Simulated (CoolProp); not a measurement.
The fluid at 456.85 K and 0.114 MPa flows at 0.58 m/s in a round tube of 2 mm bore and 45 µm roughness, fully developed (64/Re and Nu = 3.66 if laminar; Colebrook and Gnielinski if turbulent). The same conditions are run with several fluids, on thermodynamics alone (safety and materials aside).

The numbers come from the reference Helmholtz-energy equation of state of each fluid (p-xylene: Zhou 2012; propane: Lemmon 2009; methanol: de Reuck 1993; CHF3 (R23): Penoncello 2003; ethylbenzene: Zhou 2012) in CoolProp.

Rank p-xylene, propane, methanol, CHF3 (R23), ethylbenzene by Reynolds number, highest first.

p-xylene (395), ethylbenzene (360), propane (126), CHF3 (R23) (111), methanol (75.4)

| fluid | Darcy friction factor | pressure drop (Pa/m) | heat-transfer coefficient (W/(m² K)) | mass flow (kg/h) |
|---|---|---|---|---|
| p-xylene | 0.162 | 45.0 | 46.1 | 0.0217 |
| propane | 0.508 | 56.8 | 72.1 | 0.00872 |
| methanol | 0.849 | 69.2 | 59.5 | 0.00635 |
| CHF3 (R23) | 0.574 | 102 | 40.5 | 0.0138 |
| ethylbenzene | 0.178 | 49.2 | 44.5 | 0.0216 |

Transport values come from each fluid's own correlations; those of ethylbenzene are estimates that may be off by 10 % or more.
